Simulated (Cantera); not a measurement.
Feed: 1 mol CHF3, 0.094 mol CH4, 0.23 mol H2, held at 1575 K and 45.0 Torr.

Method: chemical equilibrium by Gibbs-energy minimisation in Cantera with the NASA 1993 tables (ideal gas, pure condensed phases). Candidate condensed phases: C, C6H6, C7H8, C8H18; 95 gas species. Gases not in the tables: C2F6 and larger saturated fluorocarbons. Equilibrium is a limit: real reactors are often held back by kinetics, nucleation or transport.

Base state: HF 0.863, CF4 0.137, CF2 0.000187, CF3 3.38e-5, F 3.31e-5 (mole fractions); condensed: C(graphite).

Q: What changes in the equilibrium state with this change: temperature from 1575 K to 2325 K?

A: 
| species | before | after |
|---|---|---|
| HF | 0.863 | 0.775 |
| CF2 | 0.000187 | 0.104 |
| F | 3.31e-5 | 0.0639 |
| CF4 | 0.137 | 0.0517 |
| CF | 1.04e-8 | 0.00117 |
| H | 3.45e-8 | 3.13e-5 |
| CF3 | 3.38e-5 | 0.00418 |
| C(graphite), mol | 0.803 | 0.714 |
